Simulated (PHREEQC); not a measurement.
Part of a PHREEQC output (ion-association model, wateq4f.dat) (species under 1e-09 mol/kgw left out):

```
Initial solution 1.

-----------------------------Solution composition------------------------------

	Elements           Molality       Moles

	F                 9.318e-01   9.318e-01
	N(-3)             3.008e-01   3.008e-01
	P                 8.500e-05   8.500e-05
	Si                1.500e-01   1.500e-01

----------------------------Description of solution----------------------------

                                       pH  =   2.566      Charge balance
                                       pe  =   4.000
                        Activity of water  =   0.992
                 Ionic strength (mol/kgw)  =   4.543e-01
                       Mass of water (kg)  =   1.000e+00
                 Total alkalinity (eq/kg)  =  -6.311e-01
                       Temperature (°C)  =  80.00
                  Electrical balance (eq)  =  -1.027e-09
 Percent error, 100*(Cat-|An|)/(Cat+|An|)  =  -0.00
                               Iterations  =  29
                                  Total H  = 1.122477e+02
                                  Total O  = 5.550694e+01

----------------------------Distribution of species----------------------------

                                               Log       Log       Log    mole V
   Species          Molality    Activity  Molality  Activity     Gamma  cm³/mol

   H+              3.630e-03   2.715e-03    -2.440    -2.566    -0.126      0.00
   H2O             5.551e+01   9.917e-01     1.744    -0.004     0.000     18.54
F             9.318e-01
   SiF6-2          1.499e-01   2.859e-02    -0.824    -1.544    -0.720     (0)
   HF              2.682e-02   2.978e-02    -1.572    -1.526     0.045     (0)
   F-              4.045e-03   2.470e-03    -2.393    -2.607    -0.214     (0)
   HF2-            5.162e-04   3.153e-04    -3.287    -3.501    -0.214     (0)
   H2F2            2.375e-04   2.637e-04    -3.624    -3.579     0.045     (0)
N(-3)         3.008e-01
   NH4+            3.008e-01   2.119e-01    -0.522    -0.674    -0.152     (0)
   NH3             1.154e-06   1.154e-06    -5.938    -5.938     0.000     (0)
P             8.500e-05
   H2PO4-          5.982e-05   4.020e-05    -4.223    -4.396    -0.173     (0)
   H3PO4           2.518e-05   2.796e-05    -4.599    -4.554     0.045     (0)
   HPO4-2          6.254e-09   1.193e-09    -8.204    -8.924    -0.720     (0)
Si            1.500e-01
   SiF6-2          1.499e-01   2.859e-02    -0.824    -1.544    -0.720     (0)
   H4SiO4          9.569e-05   1.062e-04    -4.019    -3.974     0.045     (0)

------------------------------Saturation indices-------------------------------

  Phase               SI** log IAP   log K(353 K,   1 atm)

  Chalcedony       -0.95     -3.97   -3.01  SiO2
  Cristobalite     -1.01     -3.97   -2.96  SiO2
  H2(g)           -13.13    -16.48   -3.35  H2
  H2O(g)           -0.31     -0.00    0.31  H2O
  NH3(g)           -6.78     -5.94    0.84  NH3
  O2(g)           -41.33    -44.44   -3.11  O2
  Quartz           -0.67     -3.97   -3.30  SiO2
  Silicagel        -1.46     -3.97   -2.51  SiO2
  SiO2(a)          -1.64     -3.97   -2.33  SiO2

**For a gas, SI = log10(fugacity). Fugacity = pressure * phi / 1 atm.
  For ideal gases, phi = 1.
```

Problem. What share of the P does its main species hold, and what mean charge does dissolved P carry?

Solution. H2PO4- holds 70 % of the P; over all its species the charge per P is -0.70.

This is a speciation only: nothing precipitates in the calculation. H3PO4, which wateq4f.dat lacks, is added to it with the constant of phreeqc.dat. Away from 25 °C the constants follow the database's enthalpies or fits; those with neither stay at their 25 °C values. SiF6-2 is the database's only silicon fluoride. Rows of some solids may be left out of the saturation table. The pe isn't typed and stays at its default of 4, so the indices of metals, sulfur and redox gases mean little. Solids whose constants lack an enthalpy keep their 25 °C log K in the table.
